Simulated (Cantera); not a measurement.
Source: NASA polynomial tables (part measured, part estimated), evaluated in Cantera. Values are per mole of reaction as written; species without (g) are pure solids or liquids, kept so even where they would boil at 1 bar.

Problem. Between 823 and 1523 K, where is each reaction favourable under standard conditions?
- 6 Cs(g) + 2 O₃(g) + 3 H₂(g) ⇌ 6 CsOH

Solution. 
- 6 Cs(g) + 2 O₃(g) + 3 H₂(g) ⇌ 6 CsOH: ΔG° is -2239 kJ at 823 K and -1558 kJ at 1523 K; it stays negative (K > 1). ΔH° is -2971 kJ and ΔS° -928 J/K at 1523 K.
